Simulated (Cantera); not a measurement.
Feed: 1 mol Ti(NMe₂)₄, 0.081 mol O₂, 3.3 mol N₂, 0.2 mol H₂O, held at 0.133 bar.

Equilibrium computed with Cantera from the NASA thermochemical tables; the gas is ideal and each condensed phase is pure. Candidate condensed phases: C, C₆H₆, C₇H₈, C₈H₁₈, H₂O, Ti, TiC, TiN, TiO, TiO₂, Ti₂O₃, Ti₃O₅, Ti₄O₇; 139 gas species. The feed counts by its element totals alone. TiN: taken at fixed stoichiometry. Kinetics and transport are ignored. All values below are at 1600 K.

Base state: H₂ 0.702, N₂ 0.276, CO 0.0208, HCN 0.000901, H 0.000125, CH₄ 0.000107, HNC 2.06e-5, C₂H₂ (acetylene) 1.93e-5 (mole fractions); condensed: C(graphite) + TiN(s).

What changes in the equilibrium state with this change: O₂ from 0.081 to 14 mol?


```tsv
species	before	after
H₂O	1.71e-6	0.450
CO₂	1.69e-8	0.264
N₂	0.276	0.208
H₂	0.702	0.0284
CO	0.0208	0.0500
HCN	0.000901	<1e-9
CH₄	0.000107	<1e-9
HNC	2.06e-5	<1e-9
C₂H₂ (acetylene)	1.93e-5	<1e-9
OH	<1e-9	1.56e-5
C(graphite), mol	7.62	0
TiN(s), mol	1.00	0
TiO₂(rutile), mol	0	1.00
```
Gases not in the tables: TiO(OH)₂.
